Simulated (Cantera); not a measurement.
**Reactions in the system H-Li-O**

Source: NASA polynomial tables (part measured, part estimated), evaluated in Cantera. Values are per mole of reaction as written; species without (g) are pure solids or liquids, kept so even where they would boil at 1 bar.

O2(g) + 4 Li(g) + 2 H2O(g) = 4 LiOH

```json
[
 {"T (K)": "300", "ΔH° (kJ)": "-2093.3", "ΔS° (J/K)": "-966.1", "ΔG° (kJ)": "-1803.5", "log10 K": "314.00", "condensed phases": "LiOH(s)"},
 {"T (K)": "350", "ΔH° (kJ)": "-2091.9", "ΔS° (J/K)": "-961.8", "ΔG° (kJ)": "-1755.3", "log10 K": "261.95", "condensed phases": "LiOH(s)"},
 {"T (K)": "550", "ΔH° (kJ)": "-2079.9", "ΔS° (J/K)": "-935.4", "ΔG° (kJ)": "-1565.4", "log10 K": "148.67", "condensed phases": "LiOH(s)"},
 {"T (K)": "750", "ΔH° (kJ)": "-1977.8", "ΔS° (J/K)": "-794.7", "ΔG° (kJ)": "-1381.8", "log10 K": "96.24", "condensed phases": "LiOH(l)"},
 {"T (K)": "950", "ΔH° (kJ)": "-1947.3", "ΔS° (J/K)": "-758.6", "ΔG° (kJ)": "-1226.7", "log10 K": "67.45", "condensed phases": "LiOH(l)"},
 {"T (K)": "1150", "ΔH° (kJ)": "-1918.1", "ΔS° (J/K)": "-730.6", "ΔG° (kJ)": "-1077.8", "log10 K": "48.96", "condensed phases": "LiOH(l)"},
 {"T (K)": "1350", "ΔH° (kJ)": "-1890.0", "ΔS° (J/K)": "-708.1", "ΔG° (kJ)": "-934.0", "log10 K": "36.14", "condensed phases": "LiOH(l)"},
 {"T (K)": "1550", "ΔH° (kJ)": "-1862.9", "ΔS° (J/K)": "-689.4", "ΔG° (kJ)": "-794.3", "log10 K": "26.77", "condensed phases": "LiOH(l)"},
 {"T (K)": "1750", "ΔH° (kJ)": "-1836.7", "ΔS° (J/K)": "-673.5", "ΔG° (kJ)": "-658.1", "log10 K": "19.64", "condensed phases": "LiOH(l)"},
 {"T (K)": "1950", "ΔH° (kJ)": "-1811.4", "ΔS° (J/K)": "-659.8", "ΔG° (kJ)": "-524.8", "log10 K": "14.06", "condensed phases": "LiOH(l)"},
 {"T (K)": "2150", "ΔH° (kJ)": "-1786.8", "ΔS° (J/K)": "-647.8", "ΔG° (kJ)": "-394.1", "log10 K": "9.57", "condensed phases": "LiOH(l)"},
 {"T (K)": "2350", "ΔH° (kJ)": "-1763.0", "ΔS° (J/K)": "-637.2", "ΔG° (kJ)": "-265.6", "log10 K": "5.90", "condensed phases": "LiOH(l)"}
]
```
